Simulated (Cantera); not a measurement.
Cantera run:

```python
import numpy as np
import cantera as ct

gas_names = [...]  # 123 gases of nasa_gas.yaml made of C, H, O, Si
cond_names = """
    C(gr) C6H6(L) C7H8(L) C8H18(L),n-octa H2O(s) H2O(L) Si(cr) Si(L) SiC(b) SiO2(Lqz) SiO2(hqz) SiO2(L)
""".split()


# ... load() reads the species with a 1 bar reference pressure and builds the phases ...
atoms = {
    'Si': {'Si': 1},
    'CO': {'C': 1, 'O': 1},
    'H2': {'H': 2},
}
top_T = {'C(gr)': 4500, 'SiC(b)': 3050}  # K; cautious upper limits of use, not melting points


# ... equilibrate(T, P, feed) seeds the gas with the atoms and calls Mixture.equilibrate('TP', solver="vcs", rtol=1e-11, max_steps=5000) ...
results = []
P = 1200  # Pa
for T in [1248, 1273, 1298, 1323, 1348, 1373, 1398, 1423, 1448, 1473, 1498]:
    for m in [3.7, 7.1, 14, 26, 49, 94, 180]:
        feed = {'Si': 1, 'CO': 23, 'H2': m}  # mol
        mix = equilibrate(T, P, feed)
        results.append((T, P, feed, dict(zip(mix.species_names, mix.species_moles))))

for T, P, feed, n in results:
    print(f"{T:7g} {feed['H2']:10.4g}  " + (" + ".join(c for c in cond_names if n.get(c, 0) > 1e-12) or "gas only"))
```

Output:

```
   1248        3.7  C(gr) + SiO2(hqz)
   1248        7.1  C(gr) + SiO2(hqz)
   1248         14  C(gr) + SiO2(hqz)
   1248         26  C(gr) + SiO2(hqz)
   1248         49  C(gr) + SiO2(hqz)
   1248         94  C(gr) + SiO2(hqz)
   1248        180  C(gr) + SiO2(hqz)
   1273        3.7  C(gr) + SiO2(hqz)
   1273        7.1  C(gr) + SiO2(hqz)
   1273         14  C(gr) + SiO2(hqz)
   1273         26  C(gr) + SiO2(hqz)
   1273         49  C(gr) + SiO2(hqz)
   1273         94  C(gr) + SiO2(hqz)
   1273        180  C(gr) + SiO2(hqz)
   1298        3.7  C(gr) + SiO2(hqz)
   1298        7.1  C(gr) + SiO2(hqz)
   1298         14  C(gr) + SiO2(hqz)
   1298         26  C(gr) + SiO2(hqz)
   1298         49  C(gr) + SiO2(hqz)
   1298         94  C(gr) + SiO2(hqz)
   1298        180  C(gr) + SiO2(hqz)
   1323        3.7  C(gr) + SiO2(hqz)
   1323        7.1  C(gr) + SiO2(hqz)
   1323         14  C(gr) + SiO2(hqz)
   1323         26  C(gr) + SiO2(hqz)
   1323         49  C(gr) + SiO2(hqz)
   1323         94  C(gr) + SiO2(hqz)
   1323        180  C(gr) + SiO2(hqz)
   1348        3.7  C(gr) + SiO2(hqz)
   1348        7.1  C(gr) + SiO2(hqz)
   1348         14  C(gr) + SiO2(hqz)
   1348         26  C(gr) + SiO2(hqz)
   1348         49  C(gr) + SiO2(hqz)
   1348         94  C(gr) + SiO2(hqz)
   1348        180  SiC(b) + SiO2(hqz)
   1373        3.7  C(gr) + SiO2(hqz)
   1373        7.1  C(gr) + SiO2(hqz)
   1373         14  C(gr) + SiO2(hqz)
   1373         26  C(gr) + SiO2(hqz)
   1373         49  C(gr) + SiO2(hqz)
   1373         94  SiC(b) + SiO2(hqz)
   1373        180  SiC(b) + SiO2(hqz)
   1398        3.7  C(gr) + SiO2(hqz)
   1398        7.1  C(gr) + SiO2(hqz)
   1398         14  C(gr) + SiO2(hqz)
   1398         26  C(gr) + SiO2(hqz)
   1398         49  SiC(b) + SiO2(hqz)
   1398         94  SiC(b) + SiO2(hqz)
   1398        180  SiC(b) + SiO2(hqz)
   1423        3.7  C(gr) + SiO2(hqz)
   1423        7.1  C(gr) + SiO2(hqz)
   1423         14  C(gr) + SiO2(hqz)
   1423         26  SiC(b) + SiO2(hqz)
   1423         49  SiC(b) + SiO2(hqz)
   1423         94  SiC(b) + SiO2(hqz)
   1423        180  SiC(b) + SiO2(hqz)
   1448        3.7  C(gr) + SiO2(hqz)
   1448        7.1  SiC(b) + SiO2(hqz)
   1448         14  SiC(b) + SiO2(hqz)
   1448         26  SiC(b) + SiO2(hqz)
   1448         49  SiC(b) + SiO2(hqz)
   1448         94  SiC(b) + SiO2(hqz)
   1448        180  SiC(b) + SiO2(hqz)
   1473        3.7  SiC(b) + SiO2(hqz)
   1473        7.1  SiC(b) + SiO2(hqz)
   1473         14  SiC(b) + SiO2(hqz)
   1473         26  SiC(b) + SiO2(hqz)
   1473         49  SiC(b) + SiO2(hqz)
   1473         94  SiC(b) + SiO2(hqz)
   1473        180  SiC(b)
   1498        3.7  SiC(b) + SiO2(hqz)
   1498        7.1  SiC(b) + SiO2(hqz)
   1498         14  SiC(b) + SiO2(hqz)
   1498         26  SiC(b) + SiO2(hqz)
   1498         49  SiC(b) + SiO2(hqz)
   1498         94  SiC(b)
   1498        180  SiC(b)
```

Cantera equilibrium calculation (NASA polynomials, part measured and part estimated; ideal gas, pure solids and liquids). Mutual solubility and eutectic melting of coexisting phases are not modelled. The tables hold silica as quartz up to 1696 K and as liquid above; real silica turns to tridymite and cristobalite and melts near 1996 K.
